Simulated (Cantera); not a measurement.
A freely propagating, adiabatic, planar premixed flame of C2H4 : O2 : N2 = 1 : 3.06 : 12.6 (molar parts), unburnt at 523 K and 82.5 Torr; mixture-averaged transport, grid criteria slope 0.08 and curve 0.16, no radiation.

Model: GRI-Mech 3.0 (53 species, 325 reactions), integrated in Cantera. GRI-Mech 3.0 was tuned for natural gas; its chemistry of ethylene as a main component is partial and can be far from experiment. Burning velocities carry a grid error of a few per cent, more on coarse grids.

x: mole fraction of selected species; z is measured from the peak of heat release.

```csv
z (mm),T (K),u (m/s),x C2H4,x O2,x H2O2,x CH3,x C2H2,x CH2CO
-6.51,523,2.21,0.0600,0.184,<1e-8,<1e-8,<1e-8,<1e-8
-4.34,523,2.21,0.0600,0.184,…,…,…,<1e-8
-3.25,524,2.22,0.0599,0.183,2.66e-7,3.16e-7,1.66e-7,6.28e-8
-2.17,532,2.26,0.0596,0.182,3.45e-6,3.58e-6,3.64e-6,2.14e-6
-1.08,754,3.25,0.0517,0.165,2.70e-5,0.000312,0.000246,0.000282
-0.542,1152,5.05,0.0327,0.129,3.16e-5,0.000844,0.00124,0.00168
0,…,6.95,…,…,…,…,…,…
0.542,1769,7.97,0.00104,0.0582,1.81e-7,0.000264,0.000762,0.000721
1.08,1824,8.22,4.27e-5,0.0447,5.84e-8,2.30e-5,5.56e-5,8.49e-5
2.17,1847,8.29,3.17e-8,0.0357,5.09e-8,7.37e-8,6.68e-8,3.36e-7
4.34,1868,8.36,<1e-8,0.0314,4.74e-8,<1e-8,<1e-8,<1e-8
8.68,1892,8.44,<1e-8,0.0296,4.32e-8,<1e-8,<1e-8,<1e-8
17.4,1924,8.56,<1e-8,0.0288,3.78e-8,<1e-8,<1e-8,<1e-8
```

Problem. What belongs in the gaps?

Solution. 
- -4.34, x H2O2: 2.89e-8
- -4.34, x CH3: 4.38e-8
- -4.34, x C2H2: 1.40e-8
- 0, T (K): 1555
- 0, x C2H4: 0.00990
- 0, x O2: 0.0870
- 0, x H2O2: 3.46e-6
- 0, x CH3: 0.000933
- 0, x C2H2: 0.00225
- 0, x CH2CO: 0.00224
